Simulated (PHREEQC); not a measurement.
PHREEQC input (ion-association model, phreeqc.dat):

```
SOLUTION 1
  temp 25
  units mmol/kgw
  pH 7 charge
  C(4) 1.1
  Na 23.1
  P 11
  Cl 18
  K 18
END
```

Output:

```
Initial solution 1.

-----------------------------Solution composition------------------------------

	Elements           Molality       Moles

	C(4)              1.100e-03   1.100e-03
	Cl                1.800e-02   1.800e-02
	K                 1.800e-02   1.800e-02
	Na                2.310e-02   2.310e-02
	P                 1.100e-02   1.100e-02

----------------------------Description of solution----------------------------

                                       pH  =   8.941      Charge balance
                                       pe  =   4.000
    Specific Conductance (µS/cm,  25°C)  = 4201
                        Density (g/cm³)  =   0.99945
                               Volume (L)  =   1.00355
                        Activity of water  =   0.999
                 Ionic strength (mol/kgw)  =   5.131e-02
                       Mass of water (kg)  =   1.000e+00
                 Total alkalinity (eq/kg)  =   1.210e-02
                       Total CO2 (mol/kg)  =   1.100e-03
                       Temperature (°C)  =  25.00
                  Electrical balance (eq)  =  -1.550e-16
 Percent error, 100*(Cat-|An|)/(Cat+|An|)  =  -0.00
                               Iterations  =   9
                                  Total H  = 1.110246e+02
                                  Total O  = 5.555353e+01

----------------------------Distribution of species----------------------------

                                               Log       Log       Log    mole V
   Species          Molality    Activity  Molality  Activity     Gamma  cm³/mol

   OH-             1.090e-05   8.826e-06    -4.963    -5.054    -0.092     -3.87
   H+              1.343e-09   1.145e-09    -8.872    -8.941    -0.069      0.00
   H2O             5.551e+01   9.988e-01     1.744    -0.001     0.000     18.07
C(4)          1.100e-03
   HCO3-           1.002e-03   8.290e-04    -2.999    -3.081    -0.082     24.98
   CO3-2           7.250e-05   3.394e-05    -4.140    -4.469    -0.330     -4.51
   NaCO3-          1.451e-05   1.190e-05    -4.838    -4.925    -0.086     -0.61
   NaHCO3          8.672e-06   8.775e-06    -5.062    -5.057     0.005      1.80
   CO2             2.112e-06   2.137e-06    -5.675    -5.670     0.005     34.43
   (CO2)2          8.288e-14   8.386e-14   -13.082   -13.076     0.005     68.87
Cl            1.800e-02
   Cl-             1.800e-02   1.463e-02    -1.745    -1.835    -0.090     18.26
H(0)          1.836e-29
   H2              9.179e-30   9.289e-30   -29.037   -29.032     0.005     28.61
K             1.800e-02
   K+              1.784e-02   1.447e-02    -1.749    -1.840    -0.091      9.17
   KHPO4-          1.649e-04   1.364e-04    -3.783    -3.865    -0.082     38.35
Na            2.310e-02
   Na+             2.286e-02   1.882e-02    -1.641    -1.725    -0.084     -1.21
   NaHPO4-         2.146e-04   1.775e-04    -3.668    -3.751    -0.082     37.20
   NaCO3-          1.451e-05   1.190e-05    -4.838    -4.925    -0.086     -0.61
   NaHCO3          8.672e-06   8.775e-06    -5.062    -5.057     0.005      1.80
   NaOH            1.642e-17   1.661e-17   -16.785   -16.780     0.005     (0)
O(0)          9.527e-35
   O2              4.764e-35   4.820e-35   -34.322   -34.317     0.005     30.40
P             1.100e-02
   HPO4-2          1.050e-02   4.835e-03    -1.979    -2.316    -0.337      7.45
   NaHPO4-         2.146e-04   1.775e-04    -3.668    -3.751    -0.082     37.20
   KHPO4-          1.649e-04   1.364e-04    -3.783    -3.865    -0.082     38.35
   H2PO4-          1.078e-04   8.920e-05    -3.967    -4.050    -0.082     33.45
   PO4-3           1.204e-05   1.903e-06    -4.919    -5.721    -0.801    -21.64
   H3PO4           1.487e-11   1.504e-11   -10.828   -10.823     0.005     47.41

------------------------------Saturation indices-------------------------------

  Phase               SI** log IAP   log K(298 K,   1 atm)

  CO2(g)           -4.20     -5.67   -1.47  CO2
  H2(g)           -25.93    -29.03   -3.10  H2
  H2O(g)           -1.50     -0.00    1.50  H2O
  Halite           -5.13     -3.56    1.57  NaCl
  O2(g)           -31.42    -34.32   -2.89  O2
  Sylvite          -4.57     -3.67    0.90  KCl

**For a gas, SI = log10(fugacity). Fugacity = pressure * phi / 1 atm.
  For ideal gases, phi = 1.
```

Precipitation was switched off in this run. Species that the database lacks are ignored. Rows of some solids may be left out of the saturation table. The pe isn't typed and stays at its default of 4, so the indices of metals, sulfur and redox gases mean little.
